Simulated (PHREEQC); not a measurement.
Part of a PHREEQC output (ion-association model, wateq4f.dat) (species under 1e-09 mol/kgw left out):

```
Initial solution 1.

-----------------------------Solution composition------------------------------

	Elements           Molality       Moles

	As(5)             1.200e-03   1.200e-03
	Cl                1.900e-03   1.900e-03
	Na                2.200e-02   2.200e-02
	P                 1.100e-02   1.100e-02

----------------------------Description of solution----------------------------

                                       pH  =   7.128      Charge balance
                                       pe  =   4.000
                        Activity of water  =   0.999
                 Ionic strength (mol/kgw)  =   2.960e-02
                       Mass of water (kg)  =   1.000e+00
                 Total alkalinity (eq/kg)  =   7.900e-03
                       Temperature (°C)  =  75.00
                  Electrical balance (eq)  =   2.992e-17
 Percent error, 100*(Cat-|An|)/(Cat+|An|)  =   0.00
                               Iterations  =   8
                                  Total H  = 1.110289e+02
                                  Total O  = 5.555502e+01

----------------------------Distribution of species----------------------------

                                               Log       Log       Log    mole V
   Species          Molality    Activity  Molality  Activity     Gamma  cm³/mol

   OH-             3.154e-06   2.619e-06    -5.501    -5.582    -0.081     (0)
   H+              8.625e-08   7.446e-08    -7.064    -7.128    -0.064      0.00
   H2O             5.551e+01   9.994e-01     1.744    -0.000     0.000     18.48
As(5)         1.200e-03
   HAsO4-2         7.885e-04   3.849e-04    -3.103    -3.415    -0.311     (0)
   H2AsO4-         4.113e-04   3.438e-04    -3.386    -3.464    -0.078     (0)
   AsO4-3          1.667e-07   3.322e-08    -6.778    -7.479    -0.701     (0)
   H3AsO4          7.640e-09   7.692e-09    -8.117    -8.114     0.003     (0)
Cl            1.900e-03
   Cl-             1.900e-03   1.579e-03    -2.721    -2.802    -0.080     (0)
Na            2.200e-02
   Na+             2.185e-02   1.832e-02    -1.660    -1.737    -0.077     (0)
   NaHPO4-         1.473e-04   1.243e-04    -3.832    -3.906    -0.074     (0)
P             1.100e-02
   HPO4-2          6.960e-03   3.479e-03    -2.157    -2.459    -0.301     (0)
   H2PO4-          3.892e-03   3.283e-03    -2.410    -2.484    -0.074     (0)
   NaHPO4-         1.473e-04   1.243e-04    -3.832    -3.906    -0.074     (0)
   PO4-3           2.359e-07   4.956e-08    -6.627    -7.305    -0.678     (0)
   H3PO4           5.955e-08   5.996e-08    -7.225    -7.222     0.003     (0)

------------------------------Saturation indices-------------------------------

  Phase               SI** log IAP   log K(348 K,   1 atm)

  As2O5(cr)       -23.66    -16.23    7.43  As2O5
  H2(g)           -22.26    -25.59   -3.34  H2
  H2O(g)           -0.40     -0.00    0.40  H2O
  Halite           -6.22     -4.54    1.68  NaCl
  O2(g)           -24.28    -27.38   -3.10  O2

**For a gas, SI = log10(fugacity). Fugacity = pressure * phi / 1 atm.
  For ideal gases, phi = 1.
```

Q: What share of the As does its main species hold, and what mean charge does dissolved As carry?

A: HAsO4-2 holds 66 % of the As; over all its species the charge per As is -1.66.

This is a speciation only: nothing precipitates in the calculation. H3PO4, which wateq4f.dat lacks, is added to it with the constant of phreeqc.dat. At this temperature some constants are extrapolated from 25 °C, and those without enthalpy data are left unchanged. Rows of some solids may be left out of the saturation table. The pe isn't typed and stays at its default of 4, so the indices of metals, sulfur and redox gases mean little. Solids whose constants lack an enthalpy keep their 25 °C log K in the table.
